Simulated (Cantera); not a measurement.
A Cantera script and what it prints.

```python
import numpy as np
import cantera as ct

gas_names = """
    N NO NO2 NO3 N2 N2O O O2 O3 Si SiN SiO SiO2 Si2 Si2N Si3
""".split()
cond_names = """
    Si(cr) Si(L) SiO2(Lqz) SiO2(hqz) SiO2(L) Si2N2O(s) Si3N4(a)
""".split()


# ... load() reads the species with a 1 bar reference pressure and builds the phases ...
atoms = {
    'Si': {'Si': 1},
    'O2': {'O': 2},
    'N2': {'N': 2},
    'N2O': {'N': 2, 'O': 1},
}
top_T = {'Si2N2O(s)': 2100, 'Si3N4(a)': 2400}  # K; cautious upper limits of use, not melting points


# ... equilibrate(T, P, feed) seeds the gas with the atoms and calls Mixture.equilibrate('TP', solver="vcs", rtol=1e-11, max_steps=5000) ...
results = []
P = 10000  # Pa
for T in [1425, 1500, 1575, 1650, 1725, 1800, 1875, 1950, 2025, 2100]:
    for m in [0.17, 0.23, 0.32, 0.43, 0.58, 0.79, 1.1, 1.5, 2, 2.7, 3.7]:
        feed = {'Si': 1, 'O2': 0.039, 'N2': 470, 'N2O': m}  # mol
        mix = equilibrate(T, P, feed)
        results.append((T, P, feed, dict(zip(mix.species_names, mix.species_moles))))

for T, P, feed, n in results:
    print(f"{T:7g} {feed['N2O']:10.4g}  " + (" + ".join(c for c in cond_names if n.get(c, 0) > 1e-12) or "gas only"))
```

Result:

```
   1425       0.17  Si2N2O(s) + Si3N4(a)
   1425       0.23  Si2N2O(s) + Si3N4(a)
   1425       0.32  Si2N2O(s) + Si3N4(a)
   1425       0.43  SiO2(hqz) + Si2N2O(s)
   1425       0.58  SiO2(hqz) + Si2N2O(s)
   1425       0.79  SiO2(hqz) + Si2N2O(s)
   1425        1.1  SiO2(hqz) + Si2N2O(s)
   1425        1.5  SiO2(hqz) + Si2N2O(s)
   1425          2  SiO2(hqz)
   1425        2.7  SiO2(hqz)
   1425        3.7  SiO2(hqz)
   1500       0.17  Si2N2O(s) + Si3N4(a)
   1500       0.23  Si2N2O(s) + Si3N4(a)
   1500       0.32  Si2N2O(s) + Si3N4(a)
   1500       0.43  Si2N2O(s)
   1500       0.58  SiO2(hqz) + Si2N2O(s)
   1500       0.79  SiO2(hqz) + Si2N2O(s)
   1500        1.1  SiO2(hqz) + Si2N2O(s)
   1500        1.5  SiO2(hqz) + Si2N2O(s)
   1500          2  SiO2(hqz)
   1500        2.7  SiO2(hqz)
   1500        3.7  SiO2(hqz)
   1575       0.17  Si2N2O(s) + Si3N4(a)
   1575       0.23  Si2N2O(s) + Si3N4(a)
   1575       0.32  Si2N2O(s) + Si3N4(a)
   1575       0.43  Si2N2O(s)
   1575       0.58  SiO2(hqz) + Si2N2O(s)
   1575       0.79  SiO2(hqz) + Si2N2O(s)
   1575        1.1  SiO2(hqz) + Si2N2O(s)
   1575        1.5  SiO2(hqz) + Si2N2O(s)
   1575          2  SiO2(hqz)
   1575        2.7  SiO2(hqz)
   1575        3.7  SiO2(hqz)
   1650       0.17  Si2N2O(s) + Si3N4(a)
   1650       0.23  Si2N2O(s) + Si3N4(a)
   1650       0.32  Si2N2O(s) + Si3N4(a)
   1650       0.43  Si2N2O(s) + Si3N4(a)
   1650       0.58  Si2N2O(s)
   1650       0.79  Si2N2O(s)
   1650        1.1  SiO2(hqz)
   1650        1.5  SiO2(hqz)
   1650          2  SiO2(hqz)
   1650        2.7  SiO2(hqz)
   1650        3.7  SiO2(hqz)
   1725       0.17  Si2N2O(s) + Si3N4(a)
   1725       0.23  Si2N2O(s) + Si3N4(a)
   1725       0.32  Si2N2O(s) + Si3N4(a)
   1725       0.43  Si2N2O(s) + Si3N4(a)
   1725       0.58  Si2N2O(s)
   1725       0.79  Si2N2O(s)
   1725        1.1  SiO2(L)
   1725        1.5  SiO2(L)
   1725          2  SiO2(L)
   1725        2.7  SiO2(L)
   1725        3.7  SiO2(L)
   1800       0.17  Si3N4(a)
   1800       0.23  Si3N4(a)
   1800       0.32  Si3N4(a)
   1800       0.43  Si3N4(a)
   1800       0.58  Si3N4(a)
   1800       0.79  Si2N2O(s)
   1800        1.1  SiO2(L)
   1800        1.5  SiO2(L)
   1800          2  SiO2(L)
   1800        2.7  SiO2(L)
   1800        3.7  SiO2(L)
   1875       0.17  Si3N4(a)
   1875       0.23  Si3N4(a)
   1875       0.32  Si3N4(a)
   1875       0.43  Si3N4(a)
   1875       0.58  Si3N4(a)
   1875       0.79  Si3N4(a)
   1875        1.1  SiO2(L)
   1875        1.5  SiO2(L)
   1875          2  SiO2(L)
   1875        2.7  SiO2(L)
   1875        3.7  SiO2(L)
   1950       0.17  Si3N4(a)
   1950       0.23  Si3N4(a)
   1950       0.32  Si3N4(a)
   1950       0.43  Si3N4(a)
   1950       0.58  Si3N4(a)
   1950       0.79  gas only
   1950        1.1  SiO2(L)
   1950        1.5  SiO2(L)
   1950          2  SiO2(L)
   1950        2.7  SiO2(L)
   1950        3.7  SiO2(L)
   2025       0.17  Si(L)
   2025       0.23  Si(L)
   2025       0.32  Si(L)
   2025       0.43  Si(L)
   2025       0.58  gas only
   2025       0.79  gas only
   2025        1.1  SiO2(L)
   2025        1.5  SiO2(L)
   2025          2  SiO2(L)
   2025        2.7  SiO2(L)
   2025        3.7  SiO2(L)
   2100       0.17  gas only
   2100       0.23  gas only
   2100       0.32  gas only
   2100       0.43  gas only
   2100       0.58  gas only
   2100       0.79  gas only
   2100        1.1  SiO2(L)
   2100        1.5  SiO2(L)
   2100          2  SiO2(L)
   2100        2.7  SiO2(L)
   2100        3.7  SiO2(L)
```

Cantera equilibrium calculation (NASA polynomials, part measured and part estimated; ideal gas, pure solids and liquids). Mutual solubility and eutectic melting of coexisting phases are not modelled. The tables hold silica as quartz up to 1696 K and as liquid above; real silica turns to tridymite and cristobalite and melts near 1996 K.
